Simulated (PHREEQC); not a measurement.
Predominance of As at 25 °C: total As 4e-06 mol/kgw, S(6) 0.07, in an inert sodium salt; pH is set by adding NaOH or an inert acid, and the ionic strength runs from 0.26 to 0.40 mol/kgw over the map. No CO2 enters from the air. The second axis is pe, inside the stability field of water, with full redox equilibrium; S(-2) is shut off. Only these solids could form: Arsenolite, As_native.  Each point names the form that holds most of the As.

The numbers come from PHREEQC with the ion-association model, wateq4f.dat.

Q: Which form predominates at each of these points? (1) pH 1, pe 0 (Eh 0.00 V); (2) pH 1, pe 14 (Eh 0.83 V); (3) pH 1, pe 12 (Eh 0.71 V); (4) pH 8, pe 3 (Eh 0.18 V); (5) pH 13, pe 6 (Eh 0.35 V); (6) pH 13, pe -3 (Eh -0.18 V); (7) pH 2, pe 6 (Eh 0.35 V).

A: (1) As_native (solid); (2) H3AsO4 (aq); (3) H3AsO4 (aq); (4) HAsO4-2; (5) AsO4-3; (6) AsO4-3; (7) H3AsO3 (aq).

Phases and species missing from the database can't appear, and slow reactions may keep a real system off this map.
